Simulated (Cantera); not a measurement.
Cantera run:

```python
import numpy as np
import cantera as ct

gas_names = """
    H H2O
""".split()
cond_names = """
    Nb2O5(s) Nb2O5(L) NbO(s) NbO(L)
""".split()


# ... load() reads the species with a 1 bar reference pressure and builds the phases ...
species = {s.name: s for s in load("nasa_gas.yaml", gas_names) + load("nasa_condensed.yaml", cond_names)}
# Each term lists the table entries of one substance; the one whose range holds T is used.
reactions = {
    '6 H(g) + Nb2O5 = 3 H2O(g) + 2 NbO':
        [(-6, ['H']), (-1, ['Nb2O5(s)', 'Nb2O5(L)']), (3, ['H2O']), (2, ['NbO(s)', 'NbO(L)'])],
}


def pick(names, T):
    return next(species[n] for n in names if species[n].thermo.min_temp <= T <= species[n].thermo.max_temp)


results = []
for label, terms in reactions.items():
    print(label)
    print("     T/K   dH/kJ  dS/(J/K)   dG/kJ   log10 K")
    for T in [375, 475, 575, 675, 775, 875]:
        used = [(nu, pick(names, T)) for nu, names in terms]
        dH = sum(nu * s.thermo.h(T) for nu, s in used) / 1e6
        dS = sum(nu * s.thermo.s(T) for nu, s in used) / 1e3
        dG = dH - T * dS / 1e3
        logK = -dG * 1e6 / (ct.gas_constant * T * np.log(10))
        results.append((label, T, dH, dS, dG, logK, [s.name for _, s in used]))
        print(f"{T:8g} {dH:8.1f} {dS:8.1f} {dG:8.1f} {logK:8.2f}")
```

Result:

```
6 H(g) + Nb2O5 = 3 H2O(g) + 2 NbO
     T/K   dH/kJ  dS/(J/K)   dG/kJ   log10 K
     375   -979.1   -184.5   -909.9   126.74
     475   -987.0   -203.3   -890.4    97.92
     575   -995.2   -218.9   -869.3    78.97
     675  -1003.4   -232.0   -846.8    65.52
     775  -1011.5   -243.2   -823.0    55.47
     875  -1019.4   -252.8   -798.2    47.65
```

Standard-state values (1 bar) from the NASA 1993 polynomials, evaluated with Cantera. NbO: taken at fixed stoichiometry. Condensed species are held in their standard states even where they would react or evaporate.
